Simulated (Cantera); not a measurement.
Source: NASA polynomial tables (part measured, part estimated), evaluated in Cantera. Values are per mole of reaction as written; species without (g) are pure solids or liquids, kept so even where they would boil at 1 bar.

H2O2(g) + 2 K(g) ⇌ 2 KOH

```tsv
T (K)	ΔH° (kJ)	ΔS° (J/K)	ΔG° (kJ)	log10 K	condensed phases
350	…	…	…	…	KOH(s)
550	-863.7	-337.8	-677.9	64.38	KOH(s)
750	…	…	…	…	KOH(l)
950	-820.7	-277.2	-557.3	30.64	KOH(l)
1150	-808.4	-265.5	-503.1	22.85	KOH(l)
1350	-796.7	-256.1	-451.0	17.45	KOH(l)
1550	-785.6	-248.4	-400.5	13.50	KOH(l)
1750	-774.8	-241.9	-351.5	10.49	KOH(l)
1950	-764.5	-236.3	-303.7	8.14	KOH(l)
```

Q: Complete the blanks.

A: 
- 350, ΔH° (kJ): -888.6
- 350, ΔS° (J/K): -389.7
- 350, ΔG° (kJ): -752.3
- 350, log10 K: 112.27
- 750, ΔH° (kJ): -833.7
- 750, ΔS° (J/K): -292.6
- 750, ΔG° (kJ): -614.2
- 750, log10 K: 42.78
